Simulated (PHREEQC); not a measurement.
PHREEQC input (ion-association model, phreeqc.dat):

```
SOLUTION 1
  temp 50
  units mmol/kgw
  pH 7 charge
  S(6) 7.4
  Si 0.34
  C(4) 0.2
END
```

Output (species under 1e-10 mol/kgw left out):

```
Initial solution 1.

-----------------------------Solution composition------------------------------

	Elements           Molality       Moles

	C(4)              2.000e-04   2.000e-04
	S(6)              7.400e-03   7.400e-03
	Si                3.400e-04   3.400e-04

----------------------------Description of solution----------------------------

                                       pH  =   2.014      Charge balance
                                       pe  =   4.000
    Specific Conductance (µS/cm,  50°C)  = 6680
                        Density (g/cm³)  =   0.98855
                               Volume (L)  =   1.01236
                        Activity of water  =   1.000
                 Ionic strength (mol/kgw)  =   1.417e-02
                       Mass of water (kg)  =   1.000e+00
                 Total alkalinity (eq/kg)  =  -1.480e-02
                       Total CO2 (mol/kg)  =   2.000e-04
                       Temperature (°C)  =  50.00
                  Electrical balance (eq)  =  -1.735e-18
 Percent error, 100*(Cat-|An|)/(Cat+|An|)  =  -0.00
                               Iterations  =   9
                                  Total H  = 1.110286e+02
                                  Total O  = 5.553758e+01

----------------------------Distribution of species----------------------------

                                               Log       Log       Log    mole V
   Species          Molality    Activity  Molality  Activity     Gamma  cm³/mol

   H+              1.079e-02   9.682e-03    -1.967    -2.014    -0.047      0.00
   H2O             5.551e+01   9.997e-01     1.744    -0.000     0.000     18.23
C(4)          2.000e-04
   CO2             2.000e-04   2.006e-04    -3.699    -3.698     0.001     35.66
   HCO3-           1.210e-08   1.073e-08    -7.917    -7.970    -0.052     25.83
   (CO2)2          1.506e-09   1.511e-09    -8.822    -8.821     0.001     71.32
S(6)          7.400e-03
   HSO4-           4.013e-03   3.539e-03    -2.397    -2.451    -0.055     41.37
   SO4-2           3.387e-03   2.074e-03    -2.470    -2.683    -0.213     16.48
Si            3.400e-04
   H4SiO4          3.400e-04   3.411e-04    -3.469    -3.467     0.001     50.51

------------------------------Saturation indices-------------------------------

  Phase               SI** log IAP   log K(323 K,   1 atm)

  Chalcedony       -0.18     -3.47   -3.28  SiO2
  CO2(g)           -1.99     -3.70   -1.71  CO2
  H2(g)           -12.14    -15.28   -3.14  H2
  H2O(g)           -0.92     -0.00    0.92  H2O
  O2(g)           -51.35    -54.38   -3.03  O2
  Quartz            0.17     -3.47   -3.64  SiO2
  SiO2(a)          -0.94     -3.47   -2.52  SiO2

**For a gas, SI = log10(fugacity). Fugacity = pressure * phi / 1 atm.
  For ideal gases, phi = 1.
```

No solid was allowed to form. Examples of supersaturated solids here: Quartz (slow to form). Others may be too. Away from 25 °C the constants follow the database's enthalpies or fits; those with neither stay at their 25 °C values. Rows of some solids may be left out of the saturation table. The pe isn't typed and stays at its default of 4, so the indices of metals, sulfur and redox gases mean little. Solids whose constants lack an enthalpy keep their 25 °C log K in the table.
